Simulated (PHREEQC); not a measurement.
A made-up water analysis in mg/kgw, 25 °C, pH 6.6, pe 1.5: Na 3.17; K 0.875; Ca 2.35; Mg 1.2; Cl 5.89; S(6) as SO4 9.29; Alkalinity as HCO3 1.07; Br 0.0246; Sr 0.145.

Cl is adjusted to close the charge balance.
Valence states are taken as typed.

Model: ion-association model, phreeqc.dat, run in PHREEQC.

```json
[
 {"quantity": "CO2 (mol/kgw)", "before": "9.74e-6", "after": "9.37e-7"},
 {"quantity": "CO3-2 (mol/kgw)", "before": "3.59e-9", "after": "3.45e-8"},
 {"quantity": "HSO4- (mol/kgw)", "before": "2.14e-9", "after": "2.14e-10"},
 {"quantity": "MgOH+ (mol/kgw)", "before": "6.46e-10", "after": "6.46e-9"},
 {"quantity": "CaOH+ (mol/kgw)", "before": "3.52e-11", "after": "3.52e-10"},
 {"quantity": "SI of Celestite (SrSO4)", "before": "-3.25", "after": "-3.25"},
 {"quantity": "SI of Gypsum (CaSO4:2H2O)", "before": "-3.77", "after": "-3.77"}
]
```

**Question.** Name the change that produced these shifts.
A. pH from 6.6 to 7.6 at the same alkalinity
B. pH from 6.6 to 6.3 at the same alkalinity
C. Mg from 1.2 to 2.4 mg/kgw
D. temperature from 25 to 40 °C at the same typed pH

**Answer.** A, pH from 6.6 to 7.6 at the same alkalinity

No solid was allowed to form.
